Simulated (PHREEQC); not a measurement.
PHREEQC input (ion-association model, wateq4f.dat):

```
SOLUTION 1
  temp 25
  units mol/kgw
  pH 7 charge
  S(-2) 0.0014
  S(6) 0.0044
  Na 0.0088
  Cl 0.021
  K 0.021
  Br 0.071
  N(-3) 0.071
END
```

Output:

```
Initial solution 1.

-----------------------------Solution composition------------------------------

	Elements           Molality       Moles

	Br                7.100e-02   7.100e-02
	Cl                2.100e-02   2.100e-02
	K                 2.100e-02   2.100e-02
	N(-3)             7.100e-02   7.100e-02
	Na                8.800e-03   8.800e-03
	S(-2)             1.400e-03   1.400e-03
	S(6)              4.400e-03   4.400e-03

----------------------------Description of solution----------------------------

                                       pH  =   4.872      Charge balance
                                       pe  =   4.000
                        Activity of water  =   0.997
                 Ionic strength (mol/kgw)  =   1.027e-01
                       Mass of water (kg)  =   1.000e+00
                 Total alkalinity (eq/kg)  =  -3.609e-15
                       Temperature (°C)  =  25.00
                  Electrical balance (eq)  =   1.047e-14
 Percent error, 100*(Cat-|An|)/(Cat+|An|)  =   0.00
                               Iterations  =   7
                                  Total H  = 1.112992e+02
                                  Total O  = 5.552382e+01

---------------------------------Redox couples---------------------------------

	Redox couple             pe  Eh (volts)

	S(-2)/S(6)          -1.0202     -0.0604

----------------------------Distribution of species----------------------------

                                               Log       Log       Log    mole V
   Species          Molality    Activity  Molality  Activity     Gamma  cm³/mol

   H+              1.627e-05   1.341e-05    -4.789    -4.872    -0.084      0.00
   OH-             9.792e-10   7.438e-10    -9.009    -9.129    -0.119     (0)
   H2O             5.551e+01   9.966e-01     1.744    -0.001     0.000     18.07
Br            7.100e-02
   Br-             7.100e-02   5.536e-02    -1.149    -1.257    -0.108     (0)
Cl            2.100e-02
   Cl-             2.100e-02   1.601e-02    -1.678    -1.796    -0.118     (0)
H(0)          2.488e-21
   H2              1.244e-21   1.274e-21   -20.905   -20.895     0.010     (0)
K             2.100e-02
   K+              2.084e-02   1.588e-02    -1.681    -1.799    -0.118     (0)
   KSO4-           1.646e-04   1.295e-04    -3.784    -3.888    -0.104     (0)
N(-3)         7.100e-02
   NH4+            6.995e-02   5.454e-02    -1.155    -1.263    -0.108     (0)
   NH4SO4-         1.043e-03   8.151e-04    -2.982    -3.089    -0.107     (0)
   NH3             2.317e-06   2.317e-06    -5.635    -5.635     0.000     (0)
Na            8.800e-03
   Na+             8.749e-03   6.834e-03    -2.058    -2.165    -0.107     (0)
   NaSO4-          5.051e-05   3.973e-05    -4.297    -4.401    -0.104     (0)
O(0)          0.000e+00
   O2              0.000e+00   0.000e+00   -50.603   -50.593     0.010     (0)
S(-2)         1.400e-03
   H2S             1.384e-03   1.417e-03    -2.859    -2.849     0.010     (0)
   HS-             1.591e-05   1.208e-05    -4.798    -4.918    -0.119     (0)
   S-2             2.917e-13   1.088e-13   -12.535   -12.963    -0.428     (0)
S(6)          4.400e-03
   SO4-2           3.140e-03   1.160e-03    -2.503    -2.936    -0.432     (0)
   NH4SO4-         1.043e-03   8.151e-04    -2.982    -3.089    -0.107     (0)
   KSO4-           1.646e-04   1.295e-04    -3.784    -3.888    -0.104     (0)
   NaSO4-          5.051e-05   3.973e-05    -4.297    -4.401    -0.104     (0)
   HSO4-           1.953e-06   1.513e-06    -5.709    -5.820    -0.111     (0)

------------------------------Saturation indices-------------------------------

  Phase               SI** log IAP   log K(298 K,   1 atm)

  H2(g)           -17.74    -20.89   -3.15  H2
  H2O(g)           -1.51     -0.00    1.51  H2O
  H2S(g)           -1.85     -2.85   -1.00  H2S
  Halite           -5.54     -3.96    1.58  NaCl
  Mirabilite       -6.17     -7.28   -1.11  Na2SO4:10H2O
  NH3(g)           -7.41     -5.64    1.77  NH3
  O2(g)           -47.70    -50.59   -2.89  O2
  Sulfur           10.06     -4.96  -15.03  S
  Thenardite       -7.09     -7.27   -0.18  Na2SO4

**For a gas, SI = log10(fugacity). Fugacity = pressure * phi / 1 atm.
  For ideal gases, phi = 1.
```

This is a speciation only: nothing precipitates in the calculation. The polysulfide entries of wateq4f.dat were taken out for this run. Rows of some solids may be left out of the saturation table. The pe isn't typed and stays at its default of 4, so the indices of metals, sulfur and redox gases mean little.
